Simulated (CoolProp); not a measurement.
A single-stage vapour-compression cycle with the fluid: evaporating at 218.15 K (dew point), condensing at 239.15 K (bubble point), superheat 10 K, subcooling 2 K, compressor efficiency 0.6, no pressure losses. The same conditions are run with several fluids, on thermodynamics alone (safety and materials aside).

Model: reference Helmholtz-energy equation of state of each fluid (R13: Platzer 1990; CH3F (R41): Lemmon 2006; R1234yf: Lemmon 2022; R407C: Lemmon 2003; R143a: Lemmon and Jacobsen 2000; propylene: Lemmon 2013), in CoolProp. The equations of Platzer and Polt are older, rougher fits. Blends and air are pseudo-pure fits.

```tsv
fluid	cooling COP	pressure ratio	discharge temperature (K)	refrigerating effect (kJ/kg)	volumetric capacity (kJ/m³)
R13	5.55	[?]	270.4	123	2530
CH3F (R41)	5.49	2.26	300.8	425	2590
R1234yf	5.82	[?]	268.1	179	308
R407C	4.16	4.19	303.4	235	[?]
R143a	5.76	2.64	274.6	215	[?]
propylene	[?]	2.53	[?]	[?]	[?]
```

Problem. Fill in the missing entries.

Solution. 
- R13, pressure ratio: 2.15
- R1234yf, pressure ratio: 2.93
- R407C, volumetric capacity (kJ/m³): 409
- R143a, volumetric capacity (kJ/m³): 679
- propylene, cooling COP: 5.75
- propylene, discharge temperature (K): 282.3
- propylene, refrigerating effect (kJ/kg): 418
- propylene, volumetric capacity (kJ/m³): 680
